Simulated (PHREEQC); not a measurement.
PHREEQC input (ion-association model, wateq4f.dat):

```
SOLUTION 1
  temp 15
  units mol/kgw
  pH 7 charge
  F 0.552
  N(-3) 0.206
  Si 0.07
  Cl 0.00027
END
```

Output (species under 1e-10 mol/kgw left out):

```
Initial solution 1.

-----------------------------Solution composition------------------------------

	Elements           Molality       Moles

	Cl                2.700e-04   2.700e-04
	F                 5.520e-01   5.520e-01
	N(-3)             2.060e-01   2.060e-01
	Si                7.000e-02   7.000e-02

----------------------------Description of solution----------------------------

                                       pH  =   3.045      Charge balance
                                       pe  =   4.000
                        Activity of water  =   0.993
                 Ionic strength (mol/kgw)  =   2.771e-01
                       Mass of water (kg)  =   1.000e+00
                 Total alkalinity (eq/kg)  =  -3.463e-01
                       Temperature (°C)  =  15.00
                  Electrical balance (eq)  =  -3.608e-16
 Percent error, 100*(Cat-|An|)/(Cat+|An|)  =  -0.00
                               Iterations  =  12
                                  Total H  = 1.119027e+02
                                  Total O  = 5.550622e+01

----------------------------Distribution of species----------------------------

                                               Log       Log       Log    mole V
   Species          Molality    Activity  Molality  Activity     Gamma  cm³/mol

   H+              1.145e-03   9.017e-04    -2.941    -3.045    -0.104      0.00
   H2O             5.551e+01   9.933e-01     1.744    -0.003     0.000     18.03
Cl            2.700e-04
   Cl-             2.700e-04   1.865e-04    -3.569    -3.729    -0.161     (0)
F             5.520e-01
   SiF6-2          7.000e-02   1.893e-02    -1.155    -1.723    -0.568     (0)
   F-              5.779e-02   3.954e-02    -1.238    -1.403    -0.165     (0)
   HF              4.206e-02   4.483e-02    -1.376    -1.348     0.028     (0)
   HF2-            9.083e-03   6.214e-03    -2.042    -2.207    -0.165     (0)
   H2F2            6.990e-03   7.451e-03    -2.156    -2.128     0.028     (0)
N(-3)         2.060e-01
   NH4+            2.060e-01   1.522e-01    -0.686    -0.817    -0.131     (0)
   NH3             4.628e-08   4.628e-08    -7.335    -7.335     0.000     (0)
Si            7.000e-02
   SiF6-2          7.000e-02   1.893e-02    -1.155    -1.723    -0.568     (0)

------------------------------Saturation indices-------------------------------

  Phase               SI** log IAP   log K(288 K,   1 atm)

  Chalcedony       -8.05    -11.72   -3.67  SiO2
  Cristobalite     -8.00    -11.72   -3.73  SiO2
  H2(g)           -14.09    -17.20   -3.11  H2
  H2O(g)           -1.78     -0.00    1.78  H2O
  NH3(g)           -9.31     -7.33    1.98  NH3
  O2(g)           -58.52    -61.33   -2.81  O2
  Quartz           -7.59    -11.72   -4.13  SiO2
  Silicagel        -8.59    -11.72   -3.13  SiO2
  SiO2(a)          -8.93    -11.72   -2.80  SiO2

**For a gas, SI = log10(fugacity). Fugacity = pressure * phi / 1 atm.
  For ideal gases, phi = 1.
```

This is a speciation only: nothing precipitates in the calculation. SiF6-2 is the database's only silicon fluoride. Rows of some solids may be left out of the saturation table. The pe isn't typed and stays at its default of 4, so the indices of metals, sulfur and redox gases mean little. Solids whose constants lack an enthalpy keep their 25 °C log K in the table.
